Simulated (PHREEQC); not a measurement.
# Spent oxide etchant: an equilibrium model

Solution (39 °C): 1.5 mmol/kgw HF, 0.059 mmol/kgw (NH4)2SiF6, 3.2 mmol/kgw H3BO3 and 0.094 mmol/kgw H2SO4. Closed to the air; pH follows from the charge balance.

Computed with PHREEQC (ion-association model, phreeqc.dat).

Q: Give the saturation index SI = log(IAP/K) of Quartz (SiO2), Chalcedony (SiO2), SiO2(a) (SiO2), before anything precipitates. Which could form?

A: Quartz -0.45; Chalcedony -0.84; SiO2(a) -1.63. All of them are undersaturated. (pH 3.11.)

Away from 25 °C the constants follow the database's enthalpies or fits; those with neither stay at their 25 °C values. SiF6-2 is the database's only silicon fluoride. Real BF4- forms and hydrolyses slowly; the run takes it at equilibrium.
